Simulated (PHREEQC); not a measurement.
Part of a PHREEQC output (ion-association model, phreeqc.dat) (species under 1e-09 mol/kgw left out):

```
Initial solution 1.

-----------------------------Solution composition------------------------------

	Elements           Molality       Moles

	C(4)              3.650e-02   3.650e-02
	Cl                2.600e-01   2.600e-01
	Mg                1.300e-01   1.300e-01
	Na                3.650e-02   3.650e-02
	Si                3.300e-05   3.300e-05

----------------------------Description of solution----------------------------

                                       pH  =   7.655      Charge balance
                                       pe  =   4.000
    Specific Conductance (µS/cm,  15°C)  = 18470
                        Density (g/cm³)  =   1.01153
                               Volume (L)  =   1.00385
                        Activity of water  =   0.992
                 Ionic strength (mol/kgw)  =   4.032e-01
                       Mass of water (kg)  =   1.000e+00
                 Total alkalinity (eq/kg)  =   3.650e-02
                       Total CO2 (mol/kg)  =   3.650e-02
                       Temperature (°C)  =  15.00
                  Electrical balance (eq)  =   1.136e-15
 Percent error, 100*(Cat-|An|)/(Cat+|An|)  =   0.00
                               Iterations  =   8
                                  Total H  = 1.110473e+02
                                  Total O  = 5.561495e+01

----------------------------Distribution of species----------------------------

                                               Log       Log       Log    mole V
   Species          Molality    Activity  Molality  Activity     Gamma  cm³/mol

   OH-             3.112e-07   2.035e-07    -6.507    -6.691    -0.185     -3.67
   H+              2.857e-08   2.212e-08    -7.544    -7.655    -0.111      0.00
   H2O             5.551e+01   9.923e-01     1.744    -0.003     0.000     18.03
C(4)          3.650e-02
   HCO3-           2.402e-02   1.700e-02    -1.619    -1.770    -0.150     25.35
   MgHCO3+         1.043e-02   6.988e-03    -1.982    -2.156    -0.174      5.41
   CO2             9.057e-04   9.938e-04    -3.043    -3.003     0.040     33.93
   MgCO3           7.765e-04   8.520e-04    -3.110    -3.070     0.040    -17.08
   NaHCO3          2.428e-04   2.664e-04    -3.615    -3.574     0.040      1.80
   CO3-2           1.142e-04   2.864e-05    -3.942    -4.543    -0.601     -3.91
   NaCO3-          1.133e-05   8.322e-06    -4.946    -5.080    -0.134      0.12
   (CO2)2          1.165e-08   1.278e-08    -7.934    -7.894     0.040     67.86
Cl            2.600e-01
   Cl-             2.600e-01   1.738e-01    -0.585    -0.760    -0.175     18.20
Mg            1.300e-01
   Mg+2            1.188e-01   3.634e-02    -0.925    -1.440    -0.514    -20.37
   MgHCO3+         1.043e-02   6.988e-03    -1.982    -2.156    -0.174      5.41
   MgCO3           7.765e-04   8.520e-04    -3.110    -3.070     0.040    -17.08
   MgOH+           3.177e-06   2.325e-06    -5.498    -5.634    -0.136     (0)
Na            3.650e-02
   Na+             3.625e-02   2.629e-02    -1.441    -1.580    -0.139     -1.26
   NaHCO3          2.428e-04   2.664e-04    -3.615    -3.574     0.040      1.80
   NaCO3-          1.133e-05   8.322e-06    -4.946    -5.080    -0.134      0.12
Si            3.300e-05
   H4SiO4          3.275e-05   3.594e-05    -4.485    -4.444     0.040     53.05
   H3SiO4-         2.466e-07   1.652e-07    -6.608    -6.782    -0.174     28.16

------------------------------Saturation indices-------------------------------

  Phase               SI** log IAP   log K(288 K,   1 atm)

  Chalcedony       -0.77     -4.44   -3.67  SiO2
  Chrysotile       -0.76     32.72   33.48  Mg3Si2O5(OH)4
  CO2(g)           -1.66     -3.00   -1.34  CO2
  H2(g)           -23.34    -26.42   -3.07  H2
  H2O(g)           -1.77     -0.00    1.77  H2O
  Halite           -3.90     -2.34    1.56  NaCl
  O2(g)           -40.08    -42.89   -2.81  O2
  Quartz           -0.30     -4.44   -4.13  SiO2
  Sepiolite        -1.62     14.41   16.03  Mg2Si3O7.5OH:3H2O
  Sepiolite(d)     -4.25     14.41   18.66  Mg2Si3O7.5OH:3H2O
  SiO2(a)          -1.64     -4.44   -2.80  SiO2
  Talc              1.27     23.85   22.58  Mg3Si4O10(OH)2

**For a gas, SI = log10(fugacity). Fugacity = pressure * phi / 1 atm.
  For ideal gases, phi = 1.
```

### Question
What share of the Mg does its main species hold, and what mean charge does dissolved Mg carry?

### Answer
Mg+2 holds 91 % of the Mg; over all its species the charge per Mg is 1.91.

Precipitation was switched off in this run. Rows of some solids may be left out of the saturation table. The pe isn't typed and stays at its default of 4, so the indices of metals, sulfur and redox gases mean little. Solids whose constants lack an enthalpy keep their 25 °C log K in the table.
